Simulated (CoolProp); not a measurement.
The fluid at 390.63 K and 0.612 MPa is throttled through a valve to 0.335 MPa with no heat exchange. The same conditions are run with several fluids, on thermodynamics alone (safety and materials aside).

The numbers come from the reference Helmholtz-energy equation of state of each fluid (R114: Platzer 1990; C3F8 (R218): Lemmon 2006; vinyl chloride: Thol 2022; CHF3 (R23): Penoncello 2003; R1234ze(Z): Akasaka 2019) in CoolProp. The equations of Platzer and Polt are older, rougher fits.

| fluid | temperature change (K) | final density (kg/m³) |
|---|---|---|
| R114 | -3.1 | 18.6 |
| C3F8 (R218) | -1.6 | [?] |
| vinyl chloride | [?] | [?] |
| CHF3 (R23) | [?] | 7.32 |
| R1234ze(Z) | [?] | [?] |

Question: Some entries are withheld; supply them.

Answer: 
- C3F8 (R218), final density (kg/m³): 20.0
- vinyl chloride, temperature change (K): -3.6
- vinyl chloride, final density (kg/m³): 6.68
- CHF3 (R23), temperature change (K): -1.7
- R1234ze(Z), temperature change (K): -4.4
- R1234ze(Z), final density (kg/m³): 12.5
